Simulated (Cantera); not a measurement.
Feed: 1 mol C2H4, 0.0093 mol O2, 16 mol N2, equilibrated at 1 atm.

Method: chemical equilibrium by Gibbs-energy minimisation in Cantera with the NASA 1993 tables (ideal gas, pure condensed phases). Candidate condensed phases: C, C6H6, C7H8, C8H18, H2O; 136 gas species. Rates play no part.

x: gas mole fraction; n: condensed amount in mol.

| T (°C) | x N2 | x H2 | x HCN | x H | n C(graphite) |
|---|---|---|---|---|---|
| 2000 | 0.881 | 0.103 | 0.0114 | 0.00268 | 1.74 |
| 2075 | 0.878 | 0.101 | 0.0140 | 0.00389 | 1.68 |
| 2150 | 0.876 | 0.0978 | 0.0170 | 0.00551 | 1.61 |
| 2225 | 0.873 | 0.0944 | 0.0202 | 0.00761 | 1.53 |
| 2300 | 0.870 | 0.0906 | 0.0237 | 0.0103 | 1.44 |
| 2375 | 0.866 | 0.0861 | 0.0274 | 0.0136 | 1.34 |
| 2450 | 0.862 | 0.0812 | 0.0312 | 0.0175 | [?] |
| 2525 | 0.857 | 0.0757 | 0.0350 | 0.0222 | [?] |
| 2600 | 0.851 | 0.0698 | 0.0388 | 0.0276 | [?] |

Task: What belongs in the gaps?

Result: 
- 2450, n C(graphite): 1.23
- 2525, n C(graphite): 1.11
- 2600, n C(graphite): 0.986
